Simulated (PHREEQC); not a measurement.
A made-up water analysis in mg/L, 20 °C, pH 4.17, pe 8.5: Na 1340; K 45.6; Ca 83.2; Mg 30.8; Cl 616; S(6) as SO4 2540; Cu(2) 7.72; B 0.392; O(0) (dissolved oxygen) 0.0702; Ba 11.

Valence states are taken as typed.

The numbers come from PHREEQC with the ion-association model, phreeqc.dat.

No solid was allowed to form.

Task: Predict the ionic strength.

Result: ionic strength 0.0881 mol/kgw.

Task: In which forms is Ba present?

Result: BaSO4 62 %, Ba+2 38 % of the Ba.

Examples of supersaturated solids here: Barite. Others may be too.
